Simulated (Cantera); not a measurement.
Charge: 1 mol NiS, a varied amount of H₂, at 133 Pa.

These are equilibrium values from Cantera (NASA tables, ideal gas, pure condensed phases), not measurements of a reactor. Candidate condensed phases: Ni, NiS, NiS₂, Ni₃S₂, Ni₃S₄, S; 9 gas species. Metal and sulfide melt together well below either melting point, which pure phases cannot show. Mutual solubility and eutectic melting of coexisting phases are not modelled. Kinetics and transport are ignored.

Stable condensed phases, one row left out:

```
T in °C \ n(H₂) in mol
          170  570  980 1400 1800 2200 2600
   1125     A    A    A    A    A    A    A
   1075     A    A    A    A    A    A    A
   1025     A    A    A    A    A    A    A
    975     A    A    A    A    A    A    A
    925     A    A    A    A    A    A    A
    875     A    A    A    A    A    A    A
    825     B    A    A    A    A    A    A
    775     B    A    A    A    A    A    A
    725     B    A    A    A    A    A    A
    625     C    B    A    A    A    A    A
```

A: Ni; B: Ni + Ni₃S₂; C: Ni₃S₂.

Q: Give the row for 675 °C.

A: 170: Ni + Ni₃S₂; 570: Ni; 980: Ni; 1400: Ni; 1800: Ni; 2200: Ni; 2600: Ni.
